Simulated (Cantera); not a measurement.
# Dilute partial oxidation

A perfectly stirred reactor is fed with C₂H₄ : O₂ : N₂ = 0.0023 : 0.0027 : 1 (molar parts), at 4.93 atm; it is held at 1300 K, and followed from long to short residence time.

Detailed kinetics in Cantera: GRI-Mech 3.0 (53 species, 325 reactions). GRI-Mech 3.0 was tuned for natural gas; its chemistry of ethylene as a main component is partial and can be far from experiment.

```json
[
 {"τ (s)": "0.70", "x C₂H₄": "0.000133", "x O₂": "0.000158", "x N₂O": "4.03e-9", "x HCO": "1.38e-10", "x CO₂": "0.000530"},
 {"τ (s)": "0.29", "x C₂H₄": "0.000182", "x O₂": "0.000222", "x N₂O": "5.90e-9", "x HCO": "3.13e-10", "x CO₂": "0.000466"},
 {"τ (s)": "0.12", "x C₂H₄": "0.000250", "x O₂": "0.000313", "x N₂O": "8.03e-9", "x HCO": "7.28e-10", "x CO₂": "0.000405"},
 {"τ (s)": "0.051", "x C₂H₄": "0.000341", "x O₂": "0.000440", "x N₂O": "1.01e-8", "x HCO": "1.68e-9", "x CO₂": "0.000347"},
 {"τ (s)": "0.021", "x C₂H₄": "0.000470", "x O₂": "0.000625", "x N₂O": "1.18e-8", "x HCO": "4.01e-9", "x CO₂": "0.000284"},
 {"τ (s)": "0.0088", "x C₂H₄": "0.000637", "x O₂": "0.000872", "x N₂O": "1.22e-8", "x HCO": "9.19e-9", "x CO₂": "0.000218"},
 {"τ (s)": "0.0037", "x C₂H₄": "0.000849", "x O₂": "0.00118", "x N₂O": "1.10e-8", "x HCO": "1.98e-8", "x CO₂": "0.000153"},
 {"τ (s)": "0.0015", "x C₂H₄": "0.00112", "x O₂": "0.00155", "x N₂O": "8.59e-9", "x HCO": "4.03e-8", "x CO₂": "9.34e-5"},
 {"τ (s)": "0.00064", "x C₂H₄": "0.00140", "x O₂": "0.00189", "x N₂O": "5.96e-9", "x HCO": "7.00e-8", "x CO₂": "5.13e-5"},
 {"τ (s)": "0.00027", "x C₂H₄": "0.00169", "x O₂": "0.00221", "x N₂O": "3.62e-9", "x HCO": "1.05e-7", "x CO₂": "2.35e-5"},
 {"τ (s)": "0.00011", "x C₂H₄": "0.00196", "x O₂": "0.00245", "x N₂O": "1.80e-9", "x HCO": "1.26e-7", "x CO₂": "7.79e-6"}
]
```
x: mole fraction; the columns are a selection and need not sum to one.
